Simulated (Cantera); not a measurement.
Cantera run:

```python
import numpy as np
import cantera as ct

gas_names = """
    O2 S2
""".split()
cond_names = """
    Fe(c) FeO(s) FeS(L) Fe2O3(s) Fe3O4(s)
""".split()


# ... load() reads the species with a 1 bar reference pressure and builds the phases ...
species = {s.name: s for s in load("nasa_gas.yaml", gas_names) + load("nasa_condensed.yaml", cond_names)}
T = 1575
g = {n: (s.thermo.h(T) - T * s.thermo.s(T)) / (ct.gas_constant * T * np.log(10)) for n, s in species.items()}
valid = cond_names  # the entries whose range holds T


def stable(la, lb):
    # potentials (over RT ln 10) of the two non-metals from log10 p(O2) and log10 p(S2) in bar
    mu = {}
    mu["O"] = (g["O2"] + la) / 2
    mu["S"] = (g["S2"] + lb) / 2
    cost = {}
    for n in valid:
        c = species[n].composition
        cost[n] = (g[n] - sum(c.get(e, 0) * m for e, m in mu.items())) / c["Fe"]
    return min(cost, key=cost.get)


results = []
for lb in [0, -0.9, -1.9, -2.8, -3.7, -4.6, -5.6, -6.5, -7.4, -8.4, -9.3, -10.2, -11.1, -12.1, -13]:
    row = [stable(la, lb) for la in [-9, -8.3, -7.6, -6.9, -6.2, -5.5, -4.8, -4.2, -3.5, -2.8, -2.1, -1.4, -0.7, 0]]
    results.append(row)
    print(f"{lb:6.1f}  " + " ".join(f"{valid.index(n):x}" for n in row))
print("key: " + ", ".join(f"{i:x} {n}" for i, n in enumerate(valid)))
```

Result:

```
   0.0  2 2 2 4 4 4 4 4 4 4 4 3 3 3
  -0.9  2 2 1 4 4 4 4 4 4 4 4 3 3 3
  -1.9  2 1 1 4 4 4 4 4 4 4 4 3 3 3
  -2.8  1 1 1 4 4 4 4 4 4 4 4 3 3 3
  -3.7  1 1 1 4 4 4 4 4 4 4 4 3 3 3
  -4.6  1 1 1 4 4 4 4 4 4 4 4 3 3 3
  -5.6  1 1 1 4 4 4 4 4 4 4 4 3 3 3
  -6.5  1 1 1 4 4 4 4 4 4 4 4 3 3 3
  -7.4  1 1 1 4 4 4 4 4 4 4 4 3 3 3
  -8.4  1 1 1 4 4 4 4 4 4 4 4 3 3 3
  -9.3  1 1 1 4 4 4 4 4 4 4 4 3 3 3
 -10.2  1 1 1 4 4 4 4 4 4 4 4 3 3 3
 -11.1  1 1 1 4 4 4 4 4 4 4 4 3 3 3
 -12.1  1 1 1 4 4 4 4 4 4 4 4 3 3 3
 -13.0  1 1 1 4 4 4 4 4 4 4 4 3 3 3
key: 0 Fe(c), 1 FeO(s), 2 FeS(L), 3 Fe2O3(s), 4 Fe3O4(s)
```

Standard-state values (1 bar) from the NASA 1993 polynomials, evaluated with Cantera. FeO, FeS: taken at fixed stoichiometry. Part of the grid cannot be reached: there another gas would pass 10 bar, or a non-metal would condense.
